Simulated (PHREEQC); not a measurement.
Part of a PHREEQC output (Pitzer model, pitzer.dat) (species under 1e-09 mol/kgw left out):

```
Initial solution 1.

-----------------------------Solution composition------------------------------

	Elements           Molality       Moles

	B                 1.160e-02   1.160e-02
	C(4)              2.979e-03   2.979e-03  Equilibrium with CO2(g)
	Cl                8.400e-01   8.400e-01
	K                 8.400e-01   8.400e-01
	Na                5.800e-03   5.800e-03
	Si                9.500e-05   9.500e-05

----------------------------Description of solution----------------------------

                                       pH  =   8.468      Charge balance
                                       pe  =   4.000
    Specific Conductance (µS/cm,  25°C)  = 82445
                        Density (g/cm³)  =   1.03529
                               Volume (L)  =   1.02745
                        Activity of water  =   0.973
                 Ionic strength (mol/kgw)  =   8.460e-01
                       Mass of water (kg)  =   1.000e+00
                 Total alkalinity (eq/kg)  =   5.800e-03
                       Total CO2 (mol/kg)  =   2.979e-03
                       Temperature (°C)  =  25.00
                  Electrical balance (eq)  =   2.827e-11
 Percent error, 100*(Cat-|An|)/(Cat+|An|)  =   0.00
                               Iterations  =  17
                         Gamma iterations  =   4
                      Osmotic coefficient  =   0.89810
                         Density of water  =   0.99704
                                  Total H  = 1.110530e+02
                                  Total O  = 5.555293e+01

----------------------------Distribution of species----------------------------

                                                    MacInnes  MacInnes
                                MacInnes       Log       Log       Log    mole V
   Species          Molality    Activity  Molality  Activity     Gamma  cm³/mol

   OH-             4.234e-06   2.896e-06    -5.373    -5.538    -0.165     -2.35
   H+              4.258e-09   3.400e-09    -8.371    -8.468    -0.098      0.00
   H2O             5.551e+01   9.729e-01     1.744    -0.012     0.000     18.07
B             1.160e-02
   B(OH)3          8.934e-03   8.219e-03    -2.049    -2.085    -0.036     39.23
   B(OH)4-         2.632e-03   1.356e-03    -2.580    -2.868    -0.288     (0)
   B3O3(OH)4-      1.044e-05   5.114e-06    -4.981    -5.291    -0.310     (0)
   B4O5(OH)4-2     5.899e-07   3.148e-08    -6.229    -7.502    -1.273     (0)
C(4)          2.979e-03
   HCO3-           2.788e-03   1.766e-03    -2.555    -2.753    -0.198     26.98
   CO3-2           1.777e-04   2.378e-05    -3.750    -4.624    -0.874      0.07
   CO2             1.253e-05   1.355e-05    -4.902    -4.868     0.034     34.43
Cl            8.400e-01
   Cl-             8.400e-01   5.160e-01    -0.076    -0.287    -0.212     18.88
K             8.400e-01
   K+              8.400e-01   5.155e-01    -0.076    -0.288    -0.212      9.76
Na            5.800e-03
   Na+             5.800e-03   3.777e-03    -2.237    -2.423    -0.186     -0.39
Si            9.500e-05
   H4SiO4          8.716e-05   9.071e-05    -4.060    -4.042     0.017     52.08
   H3SiO4-         7.835e-06   3.934e-06    -5.106    -5.405    -0.299     28.81
   H2SiO4-2        1.604e-09   7.869e-11    -8.795   -10.104    -1.309     (0)

------------------------------Saturation indices-------------------------------

  Phase               SI** log IAP   log K(298 K,   1 atm)

  Borax            -8.77      3.69   12.46  Na2(B4O5(OH)4):8H2O
  Boric_acid,s     -2.06     -2.09   -0.03  B(OH)3
  Chalcedony       -0.47     -4.02   -3.55  SiO2
  CO2(g)           -3.40     -4.87   -1.47  CO2	 Pressure   0.0 atm, phi 1.000
  H2O(g)           -1.51     -0.01    1.50  H2O
  Halite           -4.29     -2.71    1.58  NaCl
  K2B4O7:4H2O      -5.87      8.03   13.91  K2B4O7:4H2O
  Kalicinite       -3.44    -13.38   -9.94  KHCO3
  KB5O8:4H2O       -6.88     -2.21    4.67  KB5O8:4H2O
  NaB5O8:5H2O     -10.25     -4.36    5.89  NaB5O8:5H2O
  NaBO2:4H2O       -5.64      3.92    9.57  NaBO2:4H2O
  Nahcolite        -4.77    -15.52  -10.74  NaHCO3
  Natron           -8.76     -9.59   -0.82  Na2CO3:10H2O
  Quartz           -0.04     -4.02   -3.98  SiO2
  SiO2(a)          -1.36     -4.02   -2.66  SiO2
  Sylvite          -1.48     -0.58    0.90  KCl
  Trona           -13.62    -25.01  -11.38  Na3H(CO3)2:2H2O

**For a gas, SI = log10(fugacity). Fugacity = pressure * phi / 1 atm.
  For ideal gases, phi = 1.
```

Problem. What share of the Si does its main species hold, and what mean charge does dissolved Si carry?

Solution. H4SiO4 holds 92 % of the Si; over all its species the charge per Si is -0.08.

This is a speciation only: nothing precipitates in the calculation. Rows of some solids may be left out of the saturation table. The pe isn't typed and stays at its default of 4, so the indices of metals, sulfur and redox gases mean little.
